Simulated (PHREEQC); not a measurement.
PHREEQC input (ion-association model, phreeqc.dat):

```
SOLUTION 1
  temp 25
  units mol/kgw
  pH 7 charge
  Cl 0.0022
  Pb 0.0011
  N(5) 0.091
  Na 0.091
END
```

Output (species under 1e-10 mol/kgw left out):

```
Initial solution 1.

-----------------------------Solution composition------------------------------

	Elements           Molality       Moles

	Cl                2.200e-03   2.200e-03
	N(5)              9.100e-02   9.100e-02
	Na                9.100e-02   9.100e-02
	Pb                1.100e-03   1.100e-03

----------------------------Description of solution----------------------------

                                       pH  =   5.616      Charge balance
                                       pe  =   4.000
    Specific Conductance (µS/cm,  25°C)  = 9434
                        Density (g/cm³)  =   1.00244
                               Volume (L)  =   1.00559
                        Activity of water  =   0.997
                 Ionic strength (mol/kgw)  =   9.354e-02
                       Mass of water (kg)  =   1.000e+00
                 Total alkalinity (eq/kg)  =   7.462e-19
                       Temperature (°C)  =  25.00
                  Electrical balance (eq)  =   3.526e-17
 Percent error, 100*(Cat-|An|)/(Cat+|An|)  =   0.00
                               Iterations  =   6
                                  Total H  = 1.110124e+02
                                  Total O  = 5.577922e+01

----------------------------Distribution of species----------------------------

                                               Log       Log       Log    mole V
   Species          Molality    Activity  Molality  Activity     Gamma  cm³/mol

   H+              2.921e-06   2.419e-06    -5.534    -5.616    -0.082      0.00
   OH-             5.440e-09   4.171e-09    -8.264    -8.380    -0.115     -3.75
   H2O             5.551e+01   9.969e-01     1.744    -0.001     0.000     18.07
Cl            2.200e-03
   Cl-             2.177e-03   1.679e-03    -2.662    -2.775    -0.113     18.33
   PbCl+           2.327e-05   1.826e-05    -4.633    -4.738    -0.105      8.10
   PbCl2           4.757e-08   4.860e-08    -7.323    -7.313     0.009     34.97
N(5)          9.100e-02
   NO3-            9.065e-02   6.878e-02    -1.043    -1.163    -0.120     29.76
   PbNO3+          3.541e-04   2.780e-04    -3.451    -3.556    -0.105     (0)
Na            9.100e-02
   Na+             9.100e-02   7.179e-02    -1.041    -1.144    -0.103     -1.11
Pb            1.100e-03
   Pb+2            7.196e-04   2.732e-04    -3.143    -3.564    -0.421    -14.86
   PbNO3+          3.541e-04   2.780e-04    -3.451    -3.556    -0.105     (0)
   PbCl+           2.327e-05   1.826e-05    -4.633    -4.738    -0.105      8.10
   PbOH+           2.797e-06   2.195e-06    -5.553    -5.659    -0.105     (0)
   Pb2OH+3         1.186e-07   1.343e-08    -6.926    -7.872    -0.946     (0)
   PbCl2           4.757e-08   4.860e-08    -7.323    -7.313     0.009     34.97
   Pb(OH)2         3.444e-10   3.519e-10    -9.463    -9.454     0.009     (0)

------------------------------Saturation indices-------------------------------

  Phase               SI** log IAP   log K(298 K,   1 atm)

  H2(g)           -19.28    -22.38   -3.10  H2
  H2O(g)           -1.50     -0.00    1.50  H2O
  Halite           -5.49     -3.92    1.57  NaCl
  O2(g)           -44.72    -47.62   -2.89  O2
  Pb(OH)2          -0.48      7.67    8.15  Pb(OH)2

**For a gas, SI = log10(fugacity). Fugacity = pressure * phi / 1 atm.
  For ideal gases, phi = 1.
```

No solid was allowed to form. Rows of some solids may be left out of the saturation table. The pe isn't typed and stays at its default of 4, so the indices of metals, sulfur and redox gases mean little.
